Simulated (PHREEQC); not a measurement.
Part of a PHREEQC output (ion-association model, phreeqc.dat) (species under 1e-09 mol/kgw left out):

```
Initial solution 1.

-----------------------------Solution composition------------------------------

	Elements           Molality       Moles

	Fe(2)             3.200e-02   3.200e-02
	Mg                1.600e-02   1.600e-02
	Na                4.950e-05   4.950e-05
	P                 4.950e-05   4.950e-05
	S(6)              4.800e-02   4.800e-02

----------------------------Description of solution----------------------------

                                       pH  =   5.577      Charge balance
                                       pe  =   4.000
    Specific Conductance (µS/cm,  25°C)  = 5064
                        Density (g/cm³)  =   1.00368
                               Volume (L)  =   1.00310
                        Activity of water  =   0.999
                 Ionic strength (mol/kgw)  =   1.102e-01
                       Mass of water (kg)  =   1.000e+00
                 Total alkalinity (eq/kg)  =  -9.927e-18
                       Temperature (°C)  =  25.00
                  Electrical balance (eq)  =   1.180e-16
 Percent error, 100*(Cat-|An|)/(Cat+|An|)  =   0.00
                               Iterations  =  11
                                  Total H  = 1.110125e+02
                                  Total O  = 5.569842e+01

----------------------------Distribution of species----------------------------

                                               Log       Log       Log    mole V
   Species          Molality    Activity  Molality  Activity     Gamma  cm³/mol

   H+              3.222e-06   2.646e-06    -5.492    -5.577    -0.085      0.00
   OH-             5.066e-09   3.820e-09    -8.295    -8.418    -0.123     -3.70
   H2O             5.551e+01   9.987e-01     1.744    -0.001     0.000     18.07
Fe(2)         3.200e-02
   Fe+2            1.912e-02   7.448e-03    -1.719    -2.128    -0.409    -21.43
   FeSO4           1.284e-02   1.317e-02    -1.891    -1.880     0.011     18.97
   FeH2PO4+        3.380e-05   2.644e-05    -4.471    -4.578    -0.107     (0)
   FeHPO4          4.805e-06   4.928e-06    -5.318    -5.307     0.011     (0)
   FeOH+           1.144e-06   8.889e-07    -5.942    -6.051    -0.110     (0)
   FeHSO4+         2.953e-07   2.291e-07    -6.530    -6.640    -0.110     (0)
Mg            1.600e-02
   Mg+2            8.411e-03   3.338e-03    -2.075    -2.476    -0.401    -21.11
   MgSO4           7.588e-03   7.783e-03    -2.120    -2.109     0.011      5.84
   MgH2PO4+        9.848e-07   7.705e-07    -6.007    -6.113    -0.107     (0)
   MgHPO4          4.010e-07   4.113e-07    -6.397    -6.386     0.011     (0)
   MgOH+           5.747e-09   4.575e-09    -8.241    -8.340    -0.099     (0)
Na            4.950e-05
   Na+             4.716e-05   3.676e-05    -4.326    -4.435    -0.108     -1.07
   NaSO4-          2.342e-06   1.832e-06    -5.630    -5.737    -0.107     16.46
P             4.950e-05
   FeH2PO4+        3.380e-05   2.644e-05    -4.471    -4.578    -0.107     (0)
   H2PO4-          9.054e-06   7.084e-06    -5.043    -5.150    -0.107     33.62
   FeHPO4          4.805e-06   4.928e-06    -5.318    -5.307     0.011     (0)
   MgH2PO4+        9.848e-07   7.705e-07    -6.007    -6.113    -0.107     (0)
   HPO4-2          4.560e-07   1.662e-07    -6.341    -6.779    -0.438      7.84
   MgHPO4          4.010e-07   4.113e-07    -6.397    -6.386     0.011     (0)
   H3PO4           2.691e-09   2.760e-09    -8.570    -8.559     0.011     47.41
S(6)          4.800e-02
   SO4-2           2.756e-02   9.945e-03    -1.560    -2.002    -0.443     15.65
   FeSO4           1.284e-02   1.317e-02    -1.891    -1.880     0.011     18.97
   MgSO4           7.588e-03   7.783e-03    -2.120    -2.109     0.011      5.84
   HSO4-           3.298e-06   2.559e-06    -5.482    -5.592    -0.110     40.55
   NaSO4-          2.342e-06   1.832e-06    -5.630    -5.737    -0.107     16.46
   FeHSO4+         2.953e-07   2.291e-07    -6.530    -6.640    -0.110     (0)

------------------------------Saturation indices-------------------------------

  Phase               SI** log IAP   log K(298 K,   1 atm)

  H2(g)           -19.20    -22.30   -3.10  H2
  H2O(g)           -1.50     -0.00    1.50  H2O
  Melanterite      -1.93     -4.13   -2.21  FeSO4:7H2O
  O2(g)           -44.88    -47.77   -2.89  O2
  Vivianite         2.52    -33.48  -36.00  Fe3(PO4)2:8H2O

**For a gas, SI = log10(fugacity). Fugacity = pressure * phi / 1 atm.
  For ideal gases, phi = 1.
```

What share of the Fe does its main species hold, and what mean charge does dissolved Fe carry?

Fe+2 holds 60 % of the Fe; over all its species the charge per Fe is 1.20.

Precipitation was switched off in this run. The solution is supersaturated, for example in Vivianite, so a real one may precipitate; this is no full list. Rows of some solids may be left out of the saturation table. The pe isn't typed and stays at its default of 4, so the indices of metals, sulfur and redox gases mean little.
